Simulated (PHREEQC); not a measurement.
A solution holds 0.086 mol/kgw NiSO4, 0.0094 mol/kgw NiCl2, 0.00044 mol/kgw NaH2PO4 and 0.27 mol/kgw NaCl, at 25 °C. It is in equilibrium with CO2 at log p = -3.4 (atm). Otherwise closed; pH follows from the charge balance.

All values are PHREEQC results (ion-association model, wateq4f.dat), not measurements.

Problem. The ionic strength comes out as 0.479 mol/kgw. What activity coefficients do HPO4-2, NiHCO3+, H2PO4-, HSO4-, Ni(SO4)2-2 get?

Solution. HPO4-2 0.22, NiHCO3+ 0.73, H2PO4- 0.70, HSO4- 0.67, Ni(SO4)2-2 0.29.

No solid was allowed to form. Saturation is exceeded, for instance for Ni3(PO4)2; the values hold only as long as no solid forms. Complexes and solids missing from the database can't appear. H3PO4, which wateq4f.dat lacks, is added to it with the constant of phreeqc.dat. The database has no phosphate complexes of Ni.
